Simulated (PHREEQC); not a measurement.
Part of a PHREEQC output (ion-association model, wateq4f.dat) (species under 1e-09 mol/kgw left out):

```
Initial solution 1.

-----------------------------Solution composition------------------------------

	Elements           Molality       Moles

	Cl                9.200e-05   9.200e-05
	Mg                5.100e-02   5.100e-02
	N(5)              8.400e-03   8.400e-03
	Pb                4.200e-03   4.200e-03
	S(6)              5.100e-02   5.100e-02

----------------------------Description of solution----------------------------

                                       pH  =   4.407      Charge balance
                                       pe  =   4.000
                        Activity of water  =   0.998
                 Ionic strength (mol/kgw)  =   1.146e-01
                       Mass of water (kg)  =   1.000e+00
                 Total alkalinity (eq/kg)  =  -9.200e-05
                       Temperature (°C)  =  25.00
                  Electrical balance (eq)  =   5.221e-12
 Percent error, 100*(Cat-|An|)/(Cat+|An|)  =   0.00
                               Iterations  =   7
                                  Total H  = 1.110125e+02
                                  Total O  = 5.573542e+01

----------------------------Distribution of species----------------------------

                                               Log       Log       Log    mole V
   Species          Molality    Activity  Molality  Activity     Gamma  cm³/mol

   H+              4.784e-05   3.922e-05    -4.320    -4.407    -0.086      0.00
   H2O             5.551e+01   9.985e-01     1.744    -0.001     0.000     18.07
Cl            9.200e-05
   Cl-             9.026e-05   6.807e-05    -4.044    -4.167    -0.123     (0)
   PbCl+           1.735e-06   1.342e-06    -5.761    -5.872    -0.111     (0)
Mg            5.100e-02
   Mg+2            2.828e-02   1.111e-02    -1.549    -1.954    -0.406     (0)
   MgSO4           2.272e-02   2.333e-02    -1.644    -1.632     0.011     (0)
   MgOH+           1.294e-09   1.027e-09    -8.888    -8.988    -0.100     (0)
N(5)          8.400e-03
   NO3-            8.341e-03   6.191e-03    -2.079    -2.208    -0.129     (0)
   PbNO3+          5.863e-05   4.536e-05    -4.232    -4.343    -0.111     (0)
Pb            4.200e-03
   PbSO4           2.430e-03   2.495e-03    -2.614    -2.603     0.011     (0)
   Pb+2            1.382e-03   4.953e-04    -2.859    -3.305    -0.446     (0)
   Pb(SO4)2-2      3.272e-04   1.172e-04    -3.485    -3.931    -0.446     (0)
   PbNO3+          5.863e-05   4.536e-05    -4.232    -4.343    -0.111     (0)
   PbCl+           1.735e-06   1.342e-06    -5.761    -5.872    -0.111     (0)
   PbOH+           3.178e-07   2.459e-07    -6.498    -6.609    -0.111     (0)
   Pb2OH+3         2.745e-08   2.726e-09    -7.561    -8.564    -1.003     (0)
S(6)          5.100e-02
   SO4-2           2.515e-02   8.956e-03    -1.600    -2.048    -0.448     (0)
   MgSO4           2.272e-02   2.333e-02    -1.644    -1.632     0.011     (0)
   PbSO4           2.430e-03   2.495e-03    -2.614    -2.603     0.011     (0)
   Pb(SO4)2-2      3.272e-04   1.172e-04    -3.485    -3.931    -0.446     (0)
   HSO4-           4.451e-05   3.415e-05    -4.352    -4.467    -0.115     (0)

------------------------------Saturation indices-------------------------------

  Phase               SI** log IAP   log K(298 K,   1 atm)

  Anglesite         2.44     -5.35   -7.79  PbSO4
  Brucite          -9.98      6.86   16.84  Mg(OH)2
  Cotunnite        -6.87    -11.64   -4.77  PbCl2
  Epsomite         -1.87     -4.01   -2.14  MgSO4:7H2O
  H2(g)           -16.81    -19.96   -3.15  H2
  H2O(g)           -1.51     -0.00    1.51  H2O
  Larnakite         0.43      0.15   -0.28  PbO:PbSO4
  Litharge         -7.21      5.51   12.72  PbO
  Massicot         -7.40      5.51   12.91  PbO
  Minium          -40.36     33.33   73.69  Pb3O4
  O2(g)           -49.56    -52.46   -2.89  O2
  Pb(OH)2          -2.64      5.51    8.15  Pb(OH)2
  Pb2O(OH)2       -15.19     11.01   26.20  PbO:Pb(OH)2
  Pb2O3           -33.21     27.83   61.04  Pb2O3
  Pb3O2SO4         -4.74      5.66   10.40  PbSO4:2PbO
  Pb4(OH)6SO4      -9.93     11.17   21.10  Pb4(OH)6SO4
  Pb4O3SO4        -10.93     11.17   22.10  PbSO4:3PbO
  PbMetal         -15.58    -11.31    4.27  Pb
  PbO:0.3H2O       -7.47      5.51   12.98  PbO:0.33H2O
  Plattnerite     -26.98     22.32   49.30  PbO2

**For a gas, SI = log10(fugacity). Fugacity = pressure * phi / 1 atm.
  For ideal gases, phi = 1.
```

What share of the Pb does its main species hold, and what mean charge does dissolved Pb carry?

PbSO4 holds 58 % of the Pb; over all its species the charge per Pb is 0.52.

Precipitation was switched off in this run. The solution is supersaturated, for example in Anglesite, Larnakite, so a real one may precipitate; this is no full list. Rows of some solids may be left out of the saturation table. The pe isn't typed and stays at its default of 4, so the indices of metals, sulfur and redox gases mean little.
